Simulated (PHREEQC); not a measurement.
PHREEQC input (ion-association model, phreeqc.dat):

```
SOLUTION 1
  temp 25
  units mol/kgw
  pH 7 charge
  S(-2) 0.034
  Na 0.03438
  Cl 0.26038
  Zn 0.13
END
```

Output (species under 1e-10 mol/kgw left out):

```
Initial solution 1.

-----------------------------Solution composition------------------------------

	Elements           Molality       Moles

	Cl                2.604e-01   2.604e-01
	Na                3.438e-02   3.438e-02
	S(-2)             3.400e-02   3.400e-02
	Zn                1.300e-01   1.300e-01

----------------------------Description of solution----------------------------

                                       pH  =   5.000      Charge balance
                                       pe  =   4.000
    Specific Conductance (µS/cm,  25°C)  = 20694
                        Density (g/cm³)  =   1.01453
                               Volume (L)  =   1.00504
                        Activity of water  =   0.993
                 Ionic strength (mol/kgw)  =   3.363e-01
                       Mass of water (kg)  =   1.000e+00
                 Total alkalinity (eq/kg)  =   3.400e-02
                       Temperature (°C)  =  25.00
                  Electrical balance (eq)  =   1.693e-10
 Percent error, 100*(Cat-|An|)/(Cat+|An|)  =   0.00
                               Iterations  =   7
                                  Total H  = 1.110465e+02
                                  Total O  = 5.550623e+01

----------------------------Distribution of species----------------------------

                                               Log       Log       Log    mole V
   Species          Molality    Activity  Molality  Activity     Gamma  cm³/mol

   H+              1.284e-05   9.992e-06    -4.891    -5.000    -0.109      0.00
   OH-             1.514e-09   1.006e-09    -8.820    -8.997    -0.177     -3.22
   H2O             5.551e+01   9.931e-01     1.744    -0.003     0.000     18.07
Cl            2.604e-01
   Cl-             2.400e-01   1.626e-01    -0.620    -0.789    -0.169     18.58
   ZnCl+           1.525e-02   1.036e-02    -1.817    -1.985    -0.168    -14.81
   ZnCl2           1.632e-03   1.763e-03    -2.787    -2.754     0.034    102.03
   ZnCl3-          4.735e-04   3.217e-04    -3.325    -3.493    -0.168     14.89
   ZnCl4-2         1.058e-04   2.622e-05    -3.975    -4.581    -0.606    148.32
   ZnOHCl          1.172e-05   1.267e-05    -4.931    -4.897     0.034     (0)
Na            3.438e-02
   Na+             3.438e-02   2.497e-02    -1.464    -1.603    -0.139     -0.78
S(-2)         3.400e-02
   Zn(HS)2         1.700e-02   1.837e-02    -1.770    -1.736     0.034     (0)
   H2S             2.413e-06   2.608e-06    -5.617    -5.584     0.034     37.16
   HS-             4.492e-08   2.985e-08    -7.348    -7.525    -0.177     21.12
   Zn(HS)3-        1.083e-08   7.925e-09    -7.965    -8.101    -0.136     (0)
Zn            1.300e-01
   Zn+2            9.553e-02   2.367e-02    -1.020    -1.626    -0.606    -24.33
   Zn(HS)2         1.700e-02   1.837e-02    -1.770    -1.736     0.034     (0)
   ZnCl+           1.525e-02   1.036e-02    -1.817    -1.985    -0.168    -14.81
   ZnCl2           1.632e-03   1.763e-03    -2.787    -2.754     0.034    102.03
   ZnCl3-          4.735e-04   3.217e-04    -3.325    -3.493    -0.168     14.89
   ZnCl4-2         1.058e-04   2.622e-05    -3.975    -4.581    -0.606    148.32
   ZnOHCl          1.172e-05   1.267e-05    -4.931    -4.897     0.034     (0)
   ZnOH+           3.526e-06   2.579e-06    -5.453    -5.588    -0.136     (0)
   Zn(HS)3-        1.083e-08   7.925e-09    -7.965    -8.101    -0.136     (0)
   Zn(OH)2         2.724e-09   2.944e-09    -8.565    -8.531     0.034     (0)

------------------------------Saturation indices-------------------------------

  Phase               SI** log IAP   log K(298 K,   1 atm)

  H2(g)           -18.05    -21.15   -3.10  H2
  H2O(g)           -1.51     -0.00    1.50  H2O
  H2S(g)           -4.53    -12.53   -7.99  H2S
  Halite           -3.96     -2.39    1.57  NaCl
  O2(g)           -47.19    -50.08   -2.89  O2
  Sphalerite        7.47     -4.15  -11.62  ZnS
  Sulfur            7.53     12.42    4.88  S
  Zn(OH)2(e)       -3.13      8.37   11.50  Zn(OH)2

**For a gas, SI = log10(fugacity). Fugacity = pressure * phi / 1 atm.
  For ideal gases, phi = 1.
```

Precipitation was switched off in this run. Saturation is exceeded, for instance for Sphalerite (slow to form); the values hold only as long as no solid forms. Rows of some solids may be left out of the saturation table. The pe isn't typed and stays at its default of 4, so the indices of metals, sulfur and redox gases mean little. The printed conductance leaves out ions that have no diffusion coefficient in the database.
